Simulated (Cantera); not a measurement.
What does this Cantera script print?

```python
import numpy as np
import cantera as ct

gas = ct.Solution("gri30.yaml")
gas.TPX = 375, 23000, {'C2H6': 1, 'O2': 7.29, 'N2': 27.4, 'H2': 3.5}
inlet = ct.Reservoir(gas, clone=True)
gas.equilibrate("HP")  # start burning
reactor = ct.IdealGasConstPressureReactor(gas, energy="on", clone=False)
exhaust = ct.Reservoir(gas, clone=True)
tau = [0.039, 0.021, 0.012, 0.0066, 0.0037, 0.002, 0.0011, 0.00062, 0.00034, 0.00019, 0.00011, 5.9e-05, 3.3e-05][0]
for a, b in ((inlet, reactor), (reactor, exhaust)):
    ct.MassFlowController(a, b, mdot=lambda t: reactor.mass / tau)
net = ct.ReactorNet([reactor])
show = ['C2H6', 'O2', 'N2O', 'CH4', 'HO2', 'C2H4']

rows = []
print(f"{'tau/s':>10s}{'T/K':>9s}" + "".join(f"{s:>11s}" for s in show))
for tau in [0.039, 0.021, 0.012, 0.0066, 0.0037, 0.002, 0.0011, 0.00062, 0.00034, 0.00019, 0.00011, 5.9e-05, 3.3e-05]:
    net.initial_time = 0.0
    net.advance(30 * tau)
    before = gas.X
    net.advance(40 * tau)
    drift = np.max(np.abs(gas.X - before) / (gas.X + 1e-9))
    rows.append([gas.T, *gas[show].X, drift])
    print(f"{tau:10.3e}{gas.T:9.1f}" + "".join(f"{x:11.3e}" for x in gas[show].X))
```

Output:

```
     tau/s      T/K       C2H6         O2        N2O        CH4        HO2       C2H4
 3.900e-02   1918.8  1.272e-06  5.466e-02  8.113e-08  1.581e-07  2.080e-06  1.765e-06
 2.100e-02   1884.4  2.028e-06  5.534e-02  7.069e-08  2.242e-07  2.695e-06  2.097e-06
 1.200e-02   1846.8  3.111e-06  5.612e-02  6.235e-08  3.266e-07  3.395e-06  2.360e-06
 6.600e-03   1799.8  4.984e-06  5.713e-02  5.475e-08  5.290e-07  4.293e-06  2.616e-06
 3.700e-03   1747.8  8.042e-06  5.832e-02  4.855e-08  9.318e-07  5.311e-06  2.883e-06
 2.000e-03   1686.7  1.384e-05  5.991e-02  4.299e-08  1.922e-06  6.578e-06  3.273e-06
 1.100e-03   1623.0  2.457e-05  6.197e-02  3.831e-08  4.396e-06  8.095e-06  3.908e-06
 6.200e-04   1559.1  4.520e-05  6.483e-02  3.407e-08  1.088e-05  1.008e-05  5.068e-06
 3.400e-04   1490.1  9.414e-05  6.963e-02  2.898e-08  3.232e-05  1.355e-05  7.813e-06
 1.900e-04   1417.2  2.345e-04  7.826e-02  2.112e-08  1.224e-04  2.186e-05  1.666e-05
 1.100e-04    375.0  2.552e-02  1.860e-01  2.116e-22  5.933e-17  7.014e-18  1.854e-17
 5.900e-05    375.0  2.552e-02  1.860e-01  1.751e-25  4.907e-20  5.801e-21  1.534e-20
 3.300e-05    375.0  2.552e-02  1.860e-01  1.106e-26  3.100e-21  3.665e-22  9.690e-22
```

Computed with Cantera and GRI-Mech 3.0 (53 species, 325 reactions).
